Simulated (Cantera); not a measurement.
Adiabatic ignition

An adiabatic, constant-volume homogeneous reactor starts with 5.42 % C2H4, 19.8 % O2, 74.8 % N2, at 1323 K and 0.230 bar.

Cantera simulation using GRI-Mech 3.0 (53 species, 325 reactions); the numbers are that mechanism's predictions, not measurements. GRI-Mech 3.0 was tuned for natural gas; its chemistry of ethylene as a main component is partial and can be far from experiment.

| t (s) | T (K) | P (bar) | x C2H4 | x O2 | x NO2 | x NO | x C2H2 | x CO2 | x H2 |
|---|---|---|---|---|---|---|---|---|---|
| 6.00e-6 | 1323 | 0.230 | 0.0542 | 0.198 | <1e-12 | <1e-12 | 5.01e-8 | <1e-12 | 5.01e-8 |
| 1.77e-5 | 1323 | 0.230 | 0.0542 | 0.198 | <1e-12 | <1e-12 | 1.48e-7 | <1e-12 | 1.48e-7 |
| 5.20e-5 | 1323 | 0.230 | 0.0542 | 0.198 | <1e-12 | <1e-12 | 4.35e-7 | <1e-12 | 4.36e-7 |
| 0.000153 | 1323 | 0.230 | 0.0542 | 0.198 | <1e-12 | <1e-12 | 1.39e-6 | 8.55e-11 | 2.02e-6 |
| 0.000451 | 2503 | 0.465 | <1e-12 | 0.0535 | 3.11e-8 | 0.000270 | <1e-12 | 0.0487 | 0.0120 |
| 0.00133 | 2731 | 0.499 | <1e-12 | 0.0498 | 8.16e-7 | 0.00365 | <1e-12 | 0.0562 | 0.00947 |
| 0.00391 | 2747 | 0.501 | <1e-12 | 0.0462 | 2.67e-6 | 0.0115 | <1e-12 | 0.0573 | 0.00925 |
| 0.0115 | 2744 | 0.500 | <1e-12 | 0.0448 | 3.41e-6 | 0.0148 | <1e-12 | 0.0574 | 0.00927 |
| 0.0340 | 2744 | 0.500 | <1e-12 | 0.0448 | 3.43e-6 | 0.0149 | <1e-12 | 0.0574 | 0.00927 |
| 0.100 | 2744 | 0.500 | <1e-12 | 0.0448 | 3.43e-6 | 0.0149 | <1e-12 | 0.0574 | 0.00927 |
x: mole fraction; the columns are a selection and need not sum to one.

```
Item                                                                 Value
---------------------------------  ---------------------------------------
time of steepest temperature rise                                 0.308 ms
temperature at 0.100 s                                              2744 K
equilibrium temperature                                             2744 K
x(C2H4) at 0.100 s                   <1e-12 (gas-phase equilibrium <1e-12)
x(O2) at 0.100 s                     0.0448 (gas-phase equilibrium 0.0448)
x(NO2) at 0.100 s                  3.43e-6 (gas-phase equilibrium 3.43e-6)
```
